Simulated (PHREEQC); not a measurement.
Part of a PHREEQC output (ion-association model, wateq4f.dat) (species under 1e-09 mol/kgw left out):

```
Initial solution 1.

-----------------------------Solution composition------------------------------

	Elements           Molality       Moles

	Cl                2.203e-02   2.203e-02
	Cu(2)             6.300e-05   6.300e-05
	Mn(2)             3.400e-02   3.400e-02
	Na                3.900e-03   3.900e-03
	S(6)              3.400e-02   3.400e-02

----------------------------Description of solution----------------------------

                                       pH  =   2.033      Charge balance
                                       pe  =   4.000
                        Activity of water  =   0.998
                 Ionic strength (mol/kgw)  =   1.042e-01
                       Mass of water (kg)  =   1.000e+00
                 Total alkalinity (eq/kg)  =  -1.800e-02
                       Temperature (°C)  =  20.00
                  Electrical balance (eq)  =   4.381e-11
 Percent error, 100*(Cat-|An|)/(Cat+|An|)  =   0.00
                               Iterations  =   9
                                  Total H  = 1.110304e+02
                                  Total O  = 5.564222e+01

----------------------------Distribution of species----------------------------

                                               Log       Log       Log    mole V
   Species          Molality    Activity  Molality  Activity     Gamma  cm³/mol

   H+              1.123e-02   9.265e-03    -1.949    -2.033    -0.084      0.00
   H2O             5.551e+01   9.984e-01     1.744    -0.001     0.000     18.05
Cl            2.203e-02
   Cl-             2.122e-02   1.619e-02    -1.673    -1.791    -0.118     (0)
   MnCl+           7.933e-04   6.203e-04    -3.101    -3.207    -0.107     (0)
   MnCl2           4.280e-06   4.384e-06    -5.369    -5.358     0.010     (0)
   CuCl+           7.333e-07   5.631e-07    -6.135    -6.249    -0.115     (0)
   MnCl3-          2.499e-08   1.955e-08    -7.602    -7.709    -0.107     (0)
   CuCl2           4.524e-09   4.634e-09    -8.345    -8.334     0.010     (0)
Cu(2)         6.300e-05
   Cu+2            4.159e-05   1.658e-05    -4.381    -4.781    -0.400     (0)
   CuSO4           2.067e-05   2.117e-05    -4.685    -4.674     0.010     (0)
   CuCl+           7.333e-07   5.631e-07    -6.135    -6.249    -0.115     (0)
   CuCl2           4.524e-09   4.634e-09    -8.345    -8.334     0.010     (0)
Mn(2)         3.400e-02
   Mn+2            2.360e-02   9.406e-03    -1.627    -2.027    -0.400     (0)
   MnSO4           9.602e-03   9.835e-03    -2.018    -2.007     0.010     (0)
   MnCl+           7.933e-04   6.203e-04    -3.101    -3.207    -0.107     (0)
   MnCl2           4.280e-06   4.384e-06    -5.369    -5.358     0.010     (0)
   MnCl3-          2.499e-08   1.955e-08    -7.602    -7.709    -0.107     (0)
Na            3.900e-03
   Na+             3.782e-03   2.957e-03    -2.422    -2.529    -0.107     (0)
   NaSO4-          1.181e-04   9.296e-05    -3.928    -4.032    -0.104     (0)
S(6)          3.400e-02
   SO4-2           1.749e-02   6.479e-03    -1.757    -2.188    -0.431     (0)
   MnSO4           9.602e-03   9.835e-03    -2.018    -2.007     0.010     (0)
   HSO4-           6.767e-03   5.245e-03    -2.170    -2.280    -0.111     (0)
   NaSO4-          1.181e-04   9.296e-05    -3.928    -4.032    -0.104     (0)
   CuSO4           2.067e-05   2.117e-05    -4.685    -4.674     0.010     (0)

------------------------------Saturation indices-------------------------------

  Phase               SI** log IAP   log K(293 K,   1 atm)

  Antlerite       -16.69     -8.40    8.29  Cu3(OH)4SO4
  Atacamite       -12.83     -5.25    7.57  Cu2(OH)3Cl
  Birnessite      -29.50     14.10   43.60  MnO2
  Brochantite     -24.46     -9.12   15.34  Cu4(OH)6SO4
  Chalcanthite     -4.31     -6.97   -2.66  CuSO4:5H2O
  Cu(OH)2          -9.55     -0.72    8.83  Cu(OH)2
  CuOCuSO4        -19.66     -7.68   11.97  CuO:CuSO4
  CuSO4           -10.21     -6.97    3.24  CuSO4
  H2(g)           -12.07    -15.19   -3.13  H2
  H2O(g)           -1.64     -0.00    1.64  H2O
  Halite           -5.89     -4.32    1.57  NaCl
  Hausmannite     -44.11     18.18   62.29  Mn3O4
  Langite         -26.40     -9.12   17.29  Cu4(OH)6SO4:H2O
  Manganite       -17.27      8.07   25.34  MnOOH
  Melanothallite  -12.25     -8.36    3.88  CuCl2
  Mirabilite       -5.90     -7.25   -1.35  Na2SO4:10H2O
  MnCl2:4H2O       -8.10     -5.61    2.49  MnCl2:4H2O
  MnSO4            -7.08     -4.22    2.86  MnSO4
  Nsutite         -28.46     14.10   42.56  MnO2
  O2(g)           -60.78    -63.63   -2.85  O2
  Pyrochroite     -13.16      2.04   15.20  Mn(OH)2
  Pyrolusite      -28.09     14.10   42.19  MnO2
  Tenorite         -8.53     -0.71    7.81  CuO
  Thenardite       -7.08     -7.25   -0.17  Na2SO4

**For a gas, SI = log10(fugacity). Fugacity = pressure * phi / 1 atm.
  For ideal gases, phi = 1.
```

Question: What share of the Cl does its main species hold, and what mean charge does dissolved Cl carry?

Answer: Cl- holds 96 % of the Cl; over all its species the charge per Cl is -0.93.

This is a speciation only: nothing precipitates in the calculation. Rows of some solids may be left out of the saturation table. The pe isn't typed and stays at its default of 4, so the indices of metals, sulfur and redox gases mean little.
